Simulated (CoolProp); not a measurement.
A single-stage vapour-compression cycle with the fluid: evaporating at 301.15 K (dew point), condensing at 334.15 K (bubble point), superheat 5 K, subcooling 0 K, compressor efficiency 0.7, no pressure losses. The same conditions are run with several fluids, on thermodynamics alone (safety and materials aside).

Computed with CoolProp (reference Helmholtz-energy equation of state of each fluid (1-butene: Lemmon 2005; R123: Younglove 1994; n-perfluoropentane: Gao 2022; R1336mzz(E): Akasaka 2023; isobutane: Bücker 2006; R142b: Lemmon 2006)).

```tsv
fluid	cooling COP	pressure ratio	discharge temperature (K)	refrigerating effect (kJ/kg)	volumetric capacity (kJ/m³)
1-butene	5.45	2.40	345.4	285	2240
R123	5.62	2.88	345.3	139	888
n-perfluoropentane	4.80	2.94	334.2	59.2	682
R1336mzz(E)	5.18	2.73	337.2	105	1580
isobutane	5.27	2.33	340.6	250	2420
R142b	5.42	2.42	347.4	159	2570
```

The compression ends wet for: n-perfluoropentane.
